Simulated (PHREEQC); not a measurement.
Part of a PHREEQC output (ion-association model, phreeqc.dat) (species under 1e-09 mol/kgw left out):

```
Initial solution 1.

-----------------------------Solution composition------------------------------

	Elements           Molality       Moles

	Ca                6.700e-04   6.700e-04
	Cl                1.520e-03   1.520e-03
	Mg                3.690e-03   3.690e-03
	S(6)              3.600e-03   3.600e-03

----------------------------Description of solution----------------------------

                                       pH  =   6.916      Charge balance
                                       pe  =   4.000
    Specific Conductance (µS/cm,  25°C)  = 801
                        Density (g/cm³)  =   0.99756
                               Volume (L)  =   1.00297
                        Activity of water  =   1.000
                 Ionic strength (mol/kgw)  =   1.319e-02
                       Mass of water (kg)  =   1.000e+00
                 Total alkalinity (eq/kg)  =   8.872e-18
                       Temperature (°C)  =  25.00
                  Electrical balance (eq)  =   9.214e-14
 Percent error, 100*(Cat-|An|)/(Cat+|An|)  =   0.00
                               Iterations  =   4
                                  Total H  = 1.110124e+02
                                  Total O  = 5.552062e+01

----------------------------Distribution of species----------------------------

                                               Log       Log       Log    mole V
   Species          Molality    Activity  Molality  Activity     Gamma  cm³/mol

   H+              1.342e-07   1.214e-07    -6.872    -6.916    -0.044      0.00
   OH-             9.393e-08   8.338e-08    -7.027    -7.079    -0.052     -4.02
   H2O             5.551e+01   9.999e-01     1.744    -0.000     0.000     18.07
Ca            6.700e-04
   Ca+2            5.603e-04   3.576e-04    -3.252    -3.447    -0.195    -17.89
   CaSO4           1.097e-04   1.101e-04    -3.960    -3.958     0.001      7.50
Cl            1.520e-03
   Cl-             1.520e-03   1.351e-03    -2.818    -2.869    -0.051     18.15
Mg            3.690e-03
   Mg+2            2.928e-03   1.884e-03    -2.533    -2.725    -0.191    -21.57
   MgSO4           7.621e-04   7.644e-04    -3.118    -3.117     0.001      5.84
   MgOH+           6.280e-08   5.635e-08    -7.202    -7.249    -0.047     (0)
S(6)          3.600e-03
   SO4-2           2.728e-03   1.731e-03    -2.564    -2.762    -0.198     14.83
   MgSO4           7.621e-04   7.644e-04    -3.118    -3.117     0.001      5.84
   CaSO4           1.097e-04   1.101e-04    -3.960    -3.958     0.001      7.50
   HSO4-           2.294e-08   2.042e-08    -7.639    -7.690    -0.051     40.35

------------------------------Saturation indices-------------------------------

  Phase               SI** log IAP   log K(298 K,   1 atm)

  Gypsum           -1.63     -6.21   -4.58  CaSO4:2H2O
  H2(g)           -21.88    -24.98   -3.10  H2
  H2O(g)           -1.50     -0.00    1.50  H2O
  O2(g)           -39.52    -42.42   -2.89  O2

**For a gas, SI = log10(fugacity). Fugacity = pressure * phi / 1 atm.
  For ideal gases, phi = 1.
```

What share of the Mg does its main species hold, and what mean charge does dissolved Mg carry?

Mg+2 holds 79 % of the Mg; over all its species the charge per Mg is 1.59.

This is a speciation only: nothing precipitates in the calculation. Species that the database lacks are ignored. Rows of some solids may be left out of the saturation table. The pe isn't typed and stays at its default of 4, so the indices of metals, sulfur and redox gases mean little.
